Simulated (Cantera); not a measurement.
Predominance diagram of Cu at 502 °C against the partial pressures of O2 and F2 (log10, bar). Standard-state values (1 bar) from the NASA 1993 polynomials, evaluated with Cantera. Candidates: Cu(s), CuF2(s), CuO(s), Cu2O(s). Only these pure phases compete in this equilibrium. 

**Question.** Which phase is stable at these pairs, and which metal-bearing vapour leads over it? (-2.6, -15.3); (-7.7, -25.5); (-5.1, -45.9); (0, -51); (-10.3, 0); (-18, -5.1); (-2.6, -25.5)

**Answer.** 
```json
[
 {"log p(O2)": "-2.6", "log p(F2)": "-15.3", "phase": "CuF2(s)", "chief vapour": "CuF2", "log p (bar)": "-8.8"},
 {"log p(O2)": "-7.7", "log p(F2)": "-25.5", "phase": "CuF2(s)", "chief vapour": "CuF2", "log p (bar)": "-8.8"},
 {"log p(O2)": "-5.1", "log p(F2)": "-45.9", "phase": "CuO(s)", "chief vapour": "Cu", "log p (bar)": "-19.1"},
 {"log p(O2)": "0", "log p(F2)": "-51", "phase": "CuO(s)", "chief vapour": "CuO", "log p (bar)": "-21.3"},
 {"log p(O2)": "-10.3", "log p(F2)": "0", "phase": "CuF2(s)", "chief vapour": "CuF2", "log p (bar)": "-8.8"},
 {"log p(O2)": "-18", "log p(F2)": "-5.1", "phase": "CuF2(s)", "chief vapour": "CuF2", "log p (bar)": "-8.8"},
 {"log p(O2)": "-2.6", "log p(F2)": "-25.5", "phase": "CuO(s)", "chief vapour": "CuF2", "log p (bar)": "-10.5"}
]
```
